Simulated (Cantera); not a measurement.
Charge: 1 mol C2H4, 0.035 mol O2, 5.5 mol N2, at 18.0 Pa.

Method: chemical equilibrium by Gibbs-energy minimisation in Cantera with the NASA 1993 tables (ideal gas, pure condensed phases). Candidate condensed phases: C, C6H6, C7H8, C8H18, H2O; 169 gas species. Ions and electrons are included (thermal ionisation). Rates play no part.

Task: Which condensed phases are stable at each of these points (T (K)): 2000, 2500, 3000, 3500, 4000, 4500, 5000?

Result: 
```tsv
T (K)	condensed phases	C condensed (%)
2000	C(graphite)	93.9
2500	C(graphite)	83.4
3000	gas only	0.0
3500	gas only	0.0
4000	gas only	0.0
4500	gas only	0.0
5000	gas only	0.0
```

From 2000 K to 2500 K the condensed part is C(graphite). From 3000 K to 5000 K nothing is condensed.
